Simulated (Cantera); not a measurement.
Input (Python, Cantera) and output of one run.

```python
import numpy as np
import cantera as ct

gas_names = [...]  # 87 gases of nasa_gas.yaml made of C, H, Si
cond_names = """
    C(gr) C6H6(L) C7H8(L) C8H18(L),n-octa Si(cr) Si(L) SiC(b)
""".split()


# ... load() reads the species with a 1 bar reference pressure and builds the phases ...
atoms = {
    'CH3SiH3': {'C': 1, 'H': 6, 'Si': 1},
    'CH4': {'C': 1, 'H': 4},
    'H2': {'H': 2},
}
top_T = {'C(gr)': 4500, 'SiC(b)': 3050}  # K; cautious upper limits of use, not melting points


# ... equilibrate(T, P, feed) seeds the gas with the atoms and calls Mixture.equilibrate('TP', solver="vcs", rtol=1e-11, max_steps=5000) ...
results = []
P = 10000  # Pa
for T in [1673, 1723, 1773, 1823, 1873, 1923, 1973, 2023, 2073, 2123, 2173, 2223, 2273]:
    for m in [17, 27, 44, 70, 110, 180, 290, 470, 760, 1200]:
        feed = {'CH3SiH3': 1, 'CH4': 0.07, 'H2': m}  # mol
        mix = equilibrate(T, P, feed)
        results.append((T, P, feed, dict(zip(mix.species_names, mix.species_moles))))

for T, P, feed, n in results:
    print(f"{T:7g} {feed['H2']:10.4g}  " + (" + ".join(c for c in cond_names if n.get(c, 0) > 1e-12) or "gas only"))
```

Output:

```
   1673         17  C(gr) + SiC(b)
   1673         27  C(gr) + SiC(b)
   1673         44  C(gr) + SiC(b)
   1673         70  C(gr) + SiC(b)
   1673        110  C(gr) + SiC(b)
   1673        180  C(gr) + SiC(b)
   1673        290  C(gr) + SiC(b)
   1673        470  SiC(b)
   1673        760  SiC(b)
   1673       1200  SiC(b)
   1723         17  C(gr) + SiC(b)
   1723         27  C(gr) + SiC(b)
   1723         44  C(gr) + SiC(b)
   1723         70  C(gr) + SiC(b)
   1723        110  C(gr) + SiC(b)
   1723        180  C(gr) + SiC(b)
   1723        290  SiC(b)
   1723        470  SiC(b)
   1723        760  SiC(b)
   1723       1200  SiC(b)
   1773         17  C(gr) + SiC(b)
   1773         27  C(gr) + SiC(b)
   1773         44  C(gr) + SiC(b)
   1773         70  C(gr) + SiC(b)
   1773        110  C(gr) + SiC(b)
   1773        180  C(gr) + SiC(b)
   1773        290  SiC(b)
   1773        470  SiC(b)
   1773        760  SiC(b)
   1773       1200  SiC(b)
   1823         17  C(gr) + SiC(b)
   1823         27  C(gr) + SiC(b)
   1823         44  C(gr) + SiC(b)
   1823         70  C(gr) + SiC(b)
   1823        110  C(gr) + SiC(b)
   1823        180  SiC(b)
   1823        290  SiC(b)
   1823        470  SiC(b)
   1823        760  SiC(b)
   1823       1200  SiC(b)
   1873         17  C(gr) + SiC(b)
   1873         27  C(gr) + SiC(b)
   1873         44  C(gr) + SiC(b)
   1873         70  C(gr) + SiC(b)
   1873        110  SiC(b)
   1873        180  SiC(b)
   1873        290  SiC(b)
   1873        470  SiC(b)
   1873        760  SiC(b)
   1873       1200  SiC(b)
   1923         17  C(gr) + SiC(b)
   1923         27  C(gr) + SiC(b)
   1923         44  C(gr) + SiC(b)
   1923         70  C(gr) + SiC(b)
   1923        110  SiC(b)
   1923        180  SiC(b)
   1923        290  SiC(b)
   1923        470  SiC(b)
   1923        760  SiC(b)
   1923       1200  SiC(b)
   1973         17  C(gr) + SiC(b)
   1973         27  C(gr) + SiC(b)
   1973         44  C(gr) + SiC(b)
   1973         70  SiC(b)
   1973        110  SiC(b)
   1973        180  SiC(b)
   1973        290  SiC(b)
   1973        470  SiC(b)
   1973        760  SiC(b)
   1973       1200  SiC(b)
   2023         17  C(gr) + SiC(b)
   2023         27  C(gr) + SiC(b)
   2023         44  SiC(b)
   2023         70  SiC(b)
   2023        110  SiC(b)
   2023        180  SiC(b)
   2023        290  SiC(b)
   2023        470  SiC(b)
   2023        760  SiC(b)
   2023       1200  SiC(b)
   2073         17  C(gr) + SiC(b)
   2073         27  SiC(b)
   2073         44  SiC(b)
   2073         70  SiC(b)
   2073        110  SiC(b)
   2073        180  SiC(b)
   2073        290  SiC(b)
   2073        470  SiC(b)
   2073        760  SiC(b)
   2073       1200  SiC(b)
   2123         17  C(gr) + SiC(b)
   2123         27  SiC(b)
   2123         44  SiC(b)
   2123         70  SiC(b)
   2123        110  SiC(b)
   2123        180  SiC(b)
   2123        290  SiC(b)
   2123        470  SiC(b)
   2123        760  SiC(b)
   2123       1200  SiC(b)
   2173         17  SiC(b)
   2173         27  SiC(b)
   2173         44  SiC(b)
   2173         70  SiC(b)
   2173        110  SiC(b)
   2173        180  SiC(b)
   2173        290  SiC(b)
   2173        470  SiC(b)
   2173        760  SiC(b)
   2173       1200  gas only
   2223         17  SiC(b)
   2223         27  SiC(b)
   2223         44  SiC(b)
   2223         70  SiC(b)
   2223        110  SiC(b)
   2223        180  SiC(b)
   2223        290  SiC(b)
   2223        470  SiC(b)
   2223        760  gas only
   2223       1200  gas only
   2273         17  SiC(b)
   2273         27  SiC(b)
   2273         44  SiC(b)
   2273         70  SiC(b)
   2273        110  SiC(b)
   2273        180  SiC(b)
   2273        290  SiC(b)
   2273        470  gas only
   2273        760  gas only
   2273       1200  gas only
```

Cantera equilibrium calculation (NASA polynomials, part measured and part estimated; ideal gas, pure solids and liquids). The feed counts by its element totals alone.
